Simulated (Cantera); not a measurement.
Cantera with NASA thermochemical tables; ideal gases at 1 bar, condensed phases pure. Values are per mole of reaction as written; species without (g) are pure solids or liquids, kept so even where they would boil at 1 bar. ZrN: taken at fixed stoichiometry.

3 H(g) + ZrN ⇌ NH3(g) + Zr, with ΔH° = -334.8 kJ and ΔS° = -151.7 J/K at 300 K.

### Question
How far is the shortcut ΔG° ≈ ΔH°(300 K) − T·ΔS°(300 K) from the full temperature-dependent value at 1423, 1573, 1723, 1873, 2023, 2173, 2323, 2473, 2623, 2773, 2923 K?

### Answer
| T (K) | shortcut (kJ) | full (kJ) | difference (kJ) | difference in log10 K | condensed phases |
|---|---|---|---|---|---|
| 1423 | -118.9 | -78.1 | -40.8 | 1.50 | ZrN(s), Zr(β) |
| 1573 | -96.1 | -47.4 | -48.8 | 1.62 | ZrN(s), Zr(β) |
| 1723 | -73.4 | -16.4 | -57.0 | 1.73 | ZrN(s), Zr(β) |
| 1873 | -50.6 | 14.9 | -65.5 | 1.83 | ZrN(s), Zr(β) |
| 2023 | -27.9 | 46.4 | -74.3 | 1.92 | ZrN(s), Zr(β) |
| 2173 | -5.1 | 77.6 | -82.7 | 1.99 | ZrN(s), Zr(l) |
| 2323 | 17.6 | 107.9 | -90.2 | 2.03 | ZrN(s), Zr(l) |
| 2473 | 40.4 | 138.2 | -97.9 | 2.07 | ZrN(s), Zr(l) |
| 2623 | 63.1 | 168.7 | -105.6 | 2.10 | ZrN(s), Zr(l) |
| 2773 | 85.9 | 199.2 | -113.3 | 2.13 | ZrN(s), Zr(l) |
| 2923 | 108.6 | 229.8 | -121.2 | 2.16 | ZrN(s), Zr(l) |
The shortcut ignores heat capacities and the phase changes listed.
